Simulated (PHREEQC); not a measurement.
Predominance of Mn at 25 °C: total Mn 0.0001 mol/kgw, Cl 0.0019, in an inert sodium salt; pH is set by adding NaOH or an inert acid, and the ionic strength runs from 0.0073 to 0.41 mol/kgw over the map. No CO2 enters from the air. The second axis is log10 of total C(4) in mol/kgw; Mn is present as Mn(2), closed to oxygen. The run lets Rhodochrosite, Pyrochroite precipitate or redissolve, and no other solid.  Each point names the form that holds most of the Mn.

All values are PHREEQC results (ion-association model, wateq4f.dat), not measurements.

Problem. At log total C(4) = -1, how does the predominant form change with pH (grid from 2 to 12, step 0.83)?

Solution. Mn+2 at pH 2 to 5.33; Rhodochrosite (solid) at pH 6.17 to 12.

Problem. At log total C(4) = -2, how does the predominant form change with pH (grid from 2 to 12, step 0.83)?

Solution. Mn+2 at pH 2 to 6.17; Rhodochrosite (solid) at pH 7 to 11.17; Pyrochroite (solid) at pH 12.

Phases and species missing from the database can't appear, and slow reactions may keep a real system off this map.
